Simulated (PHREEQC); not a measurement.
PHREEQC input (ion-association model, phreeqc.dat):

```
SOLUTION 1
  temp 25
  pressure 500
  units mmol/kgw
  pH 7 charge
  Cl 34.6
  Mg 16
  P 0.033
  Na 0.066
  K 2.6
END
```

Output (species under 1e-10 mol/kgw left out):

```
Initial solution 1.

-----------------------------Solution composition------------------------------

	Elements           Molality       Moles

	Cl                3.460e-02   3.460e-02
	K                 2.600e-03   2.600e-03
	Mg                1.600e-02   1.600e-02
	Na                6.600e-05   6.600e-05
	P                 3.300e-05   3.300e-05

----------------------------Description of solution----------------------------

                                       pH  =   7.396      Charge balance
                                       pe  =   4.000
    Specific Conductance (µS/cm,  25°C)  = 3772
                        Density (g/cm³)  =   1.02008
                               Volume (L)  =   0.98200
                        Activity of water  =   0.999
                 Ionic strength (mol/kgw)  =   5.061e-02
                       Mass of water (kg)  =   1.000e+00
                 Total alkalinity (eq/kg)  =   3.300e-05
                       Temperature (°C)  =  25.00
                           Pressure (atm)  = 500.00
                  Electrical balance (eq)  =   4.521e-13
 Percent error, 100*(Cat-|An|)/(Cat+|An|)  =   0.00
                               Iterations  =   8
                                  Total H  = 1.110125e+02
                                  Total O  = 5.550635e+01

----------------------------Distribution of species----------------------------

                                               Log       Log       Log    mole V
   Species          Molality    Activity  Molality  Activity     Gamma  cm³/mol

   OH-             4.642e-07   3.781e-07    -6.333    -6.422    -0.089     -2.28
   H+              4.692e-08   4.019e-08    -7.329    -7.396    -0.067      0.00
   H2O             5.551e+01   9.991e-01     1.744    -0.000     0.000     17.68
Cl            3.460e-02
   Cl-             3.460e-02   2.828e-02    -1.461    -1.548    -0.088     18.53
K             2.600e-03
   K+              2.600e-03   2.122e-03    -2.585    -2.673    -0.088     10.57
   KHPO4-          1.437e-08   1.195e-08    -7.842    -7.923    -0.080     37.56
Mg            1.600e-02
   Mg+2            1.598e-02   7.849e-03    -1.797    -2.105    -0.309    -17.86
   MgHPO4          2.001e-05   2.025e-05    -4.699    -4.694     0.005     (0)
   MgPO4-          1.430e-06   1.189e-06    -5.845    -5.925    -0.080     (0)
   MgOH+           8.405e-07   7.060e-07    -6.075    -6.151    -0.076     (0)
   MgH2PO4+        6.928e-07   5.761e-07    -6.159    -6.240    -0.080     (0)
Na            6.600e-05
   Na+             6.600e-05   5.465e-05    -4.180    -4.262    -0.082      0.16
   NaHPO4-         3.067e-10   2.550e-10    -9.513    -9.593    -0.080     36.38
P             3.300e-05
   MgHPO4          2.001e-05   2.025e-05    -4.699    -4.694     0.005     (0)
   HPO4-2          8.852e-06   4.165e-06    -5.053    -5.380    -0.327      9.05
   H2PO4-          1.996e-06   1.660e-06    -5.700    -5.780    -0.080     32.84
   MgPO4-          1.430e-06   1.189e-06    -5.845    -5.925    -0.080     (0)
   MgH2PO4+        6.928e-07   5.761e-07    -6.159    -6.240    -0.080     (0)
   KHPO4-          1.437e-08   1.195e-08    -7.842    -7.923    -0.080     37.56
   PO4-3           4.776e-10   7.951e-11    -9.321   -10.100    -0.779    -17.01
   NaHPO4-         3.067e-10   2.550e-10    -9.513    -9.593    -0.080     36.38

------------------------------Saturation indices-------------------------------

  Phase               SI** log IAP   log K(298 K, 500 atm)

  H2(g)           -22.84    -26.19   -3.35  H2
  H2O(g)           -1.35     -0.00    1.35  H2O
  Halite           -7.46     -5.81    1.64  NaCl
  O2(g)           -37.29    -40.45   -3.16  O2
  Sylvite          -5.20     -4.22    0.97  KCl

**For a gas, SI = log10(fugacity). Fugacity = pressure * phi / 1 atm.
  For ideal gases, phi = 1.
```

No solid was allowed to form. Species that the database lacks are ignored. Under pressure, the constants of complexes without a molar volume in the database are unreliable. Rows of some solids may be left out of the saturation table. The pe isn't typed and stays at its default of 4, so the indices of metals, sulfur and redox gases mean little. Solids without a molar volume get a wrong pressure term in the table.
